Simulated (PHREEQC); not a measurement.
PHREEQC input (ion-association model, phreeqc.dat):

```
SOLUTION 1
  temp 25
  units mol/kgw
  pH 7 charge
  F 0.26346
  N(-3) 0.00046
  Si 0.042
END
```

Output (species under 1e-08 mol/kgw left out):

```
Initial solution 1.

-----------------------------Solution composition------------------------------

	Elements           Molality       Moles

	F                 2.635e-01   2.635e-01
	N(-3)             4.600e-04   4.600e-04
	Si                4.200e-02   4.200e-02

----------------------------Description of solution----------------------------

                                       pH  =   1.167      Charge balance
                                       pe  =   4.000
    Specific Conductance (µS/cm,  25°C)  = 23951
                        Density (g/cm³)  =   1.00133
                               Volume (L)  =   1.00497
                        Activity of water  =   0.998
                 Ionic strength (mol/kgw)  =   1.258e-01
                       Mass of water (kg)  =   1.000e+00
                 Total alkalinity (eq/kg)  =  -2.630e-01
                       Temperature (°C)  =  25.00
                  Electrical balance (eq)  =   2.769e-13
 Percent error, 100*(Cat-|An|)/(Cat+|An|)  =   0.00
                               Iterations  =  13
                                  Total H  = 1.111103e+02
                                  Total O  = 5.550675e+01

----------------------------Distribution of species----------------------------

                                               Log       Log       Log    mole V
   Species          Molality    Activity  Molality  Activity     Gamma  cm³/mol

   H+              8.345e-02   6.809e-02    -1.079    -1.167    -0.088      0.00
   H2O             5.551e+01   9.977e-01     1.744    -0.001     0.000     18.07
F             2.635e-01
   SiF6-2          4.187e-02   1.461e-02    -1.378    -1.835    -0.457     43.79
   HF              1.208e-02   1.243e-02    -1.918    -1.905     0.013     12.50
   F-              1.637e-04   1.217e-04    -3.786    -3.915    -0.128     -1.01
   HF2-            7.555e-06   5.807e-06    -5.122    -5.236    -0.114     22.37
N(-3)         4.600e-04
   NH4+            4.600e-04   3.332e-04    -3.337    -3.477    -0.140     18.20
Si            4.200e-02
   SiF6-2          4.187e-02   1.461e-02    -1.378    -1.835    -0.457     43.79
   H4SiO4          1.327e-04   1.366e-04    -3.877    -3.864     0.013     52.08

------------------------------Saturation indices-------------------------------

  Phase               SI** log IAP   log K(298 K,   1 atm)

  Chalcedony       -0.31     -3.86   -3.55  SiO2
  H2(g)           -10.38    -13.48   -3.10  H2
  H2O(g)           -1.50     -0.00    1.50  H2O
  NH3(g)          -13.35    -11.55    1.80  NH3
  O2(g)           -62.52    -65.41   -2.89  O2
  Quartz            0.12     -3.86   -3.98  SiO2
  SiO2(a)          -1.15     -3.86   -2.71  SiO2

**For a gas, SI = log10(fugacity). Fugacity = pressure * phi / 1 atm.
  For ideal gases, phi = 1.
```

No solid was allowed to form. Examples of supersaturated solids here: Quartz (slow to form). Others may be too. SiF6-2 is the database's only silicon fluoride. Rows of some solids may be left out of the saturation table. The pe isn't typed and stays at its default of 4, so the indices of metals, sulfur and redox gases mean little. The printed conductance leaves out ions that have no diffusion coefficient in the database.
